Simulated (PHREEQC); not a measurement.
Solution A (0.025 mol/kgw K2CO3, 3.1e-05 mol/kgw KNO3 and 0.26 mol/kgw KH2PO4) is mixed with solution B (0.0047 mol HF, 0.00058 mol NiCl2 and 0.2 mol KCl per kg of water) at 20 °C; shares are by mass of water, 1 kg in all. Oxygen alone is held at its pressure in air (log pO2 = -0.68). The system is closed to CO2. Only these solids could form: Ni(OH)2, NiCO3, Ni3(PO4)2.

The series has 11 steps of share of solution B, from 0 to 1.

The numbers come from PHREEQC with the ion-association model, wateq4f.dat.

Question: Which solids form, in which order, and at which step of the series does each first stand?

Answer: Ni3(PO4)2 from share of solution B = 0.2 (pH 5.97), last present at share of solution B = 0.8.

Question: Between which two steps does the pH jump most, and from what to what?

Answer: Between share of solution B = 0.9 and 1: from 5.16 to 2.81.

H3PO4, which wateq4f.dat lacks, is added to it with the constant of phreeqc.dat. The database has no phosphate complexes of Ni. The database's nickel carbonate constants are estimates that later reviews lower a good deal.
